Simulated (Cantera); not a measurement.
What does this Cantera script print?

```python
import numpy as np
import cantera as ct

gas = ct.Solution("gri30.yaml")
gas.TPX = 975, 500000, {'CH4': 1.4, 'H2': 0.16, 'O2': 5.62, 'N2': 21.1}
reactor = ct.IdealGasReactor(gas, energy="on", clone=False)
net = ct.ReactorNet([reactor])
net.rtol, net.atol = 1e-08, 1e-16
show = ['CH4', 'H2', 'O2', 'H2O2', 'C2H2', 'CH2O', 'O']
times = np.geomspace(9e-06, 9, 10)

steps = ct.SolutionArray(gas, extra=["t"])
rows = []
print(f"{'t/s':>10s}{'T/K':>9s}{'P/Pa':>11s}" + "".join(f"{s:>11s}" for s in show))
for t in times:
    while net.time < t:
        t_next = net.step()
        steps.append(gas.state, t=t_next)
    rows.append([np.interp(t, steps.t, y) for y in (steps.T, steps.P, *steps(*show).X.T)])
    print(f"{t:10.3e}{rows[-1][0]:9.1f}{rows[-1][1]:11.4g}" + "".join(f"{x:11.3e}" for x in rows[-1][2:]))
rate = np.gradient(steps.T, steps.t)
print("integrator steps:", len(steps.t))
if steps.T.max() > steps.T[0] + 200:
    print(f"time of steepest temperature rise: {steps.t[rate.argmax()]:.4e} s")
gas.TPX = 975, 500000, {'CH4': 1.4, 'H2': 0.16, 'O2': 5.62, 'N2': 21.1}
gas.equilibrate("UV")
print(f"equilibrium (UV): T = {gas.T:.1f} K  " + "  ".join(f"{s} {gas[s].X[0]:.3e}" for s in show))
```

Result:

```
       t/s      T/K       P/Pa        CH4         H2         O2       H2O2       C2H2       CH2O          O
 9.000e-06    975.0      5e+05  4.950e-02  5.658e-03  1.987e-01  8.640e-14  1.189e-30  4.239e-13  2.144e-13
 4.177e-05    975.0      5e+05  4.950e-02  5.658e-03  1.987e-01  1.904e-12  8.064e-28  9.021e-12  3.608e-13
 1.939e-04    975.0      5e+05  4.950e-02  5.658e-03  1.987e-01  4.470e-11  5.672e-25  1.786e-10  9.362e-13
 9.000e-04    975.0      5e+05  4.950e-02  5.658e-03  1.987e-01  1.179e-09  3.013e-22  2.817e-09  2.424e-12
 4.177e-03    975.0      5e+05  4.950e-02  5.658e-03  1.987e-01  3.001e-08  1.321e-19  4.397e-08  8.230e-12
 1.939e-02    975.3  5.001e+05  4.949e-02  5.645e-03  1.987e-01  2.408e-06  4.319e-14  1.689e-05  5.386e-10
 9.000e-02   2314.9  1.186e+06  5.047e-20  2.241e-04  9.181e-02  4.927e-07  3.364e-25  6.417e-13  4.792e-04
 4.177e-01   2311.5  1.184e+06  4.795e-20  2.208e-04  9.116e-02  4.866e-07  3.066e-25  6.211e-13  4.687e-04
 1.939e+00   2311.5  1.184e+06  4.795e-20  2.208e-04  9.116e-02  4.866e-07  3.066e-25  6.211e-13  4.687e-04
 9.000e+00   2311.5  1.184e+06  4.795e-20  2.208e-04  9.116e-02  4.866e-07  3.066e-25  6.211e-13  4.687e-04
integrator steps: 2478
time of steepest temperature rise: 5.5308e-02 s
equilibrium (UV): T = 2311.5 K  CH4 7.239e-20  H2 2.208e-04  O2 9.116e-02  H2O2 4.866e-07  C2H2 3.651e-25  CH2O 6.211e-13  O 4.687e-04
```

Computed with Cantera and GRI-Mech 3.0 (53 species, 325 reactions). Below about 1000 K GRI-Mech 3.0 lacks low-temperature oxidation paths.
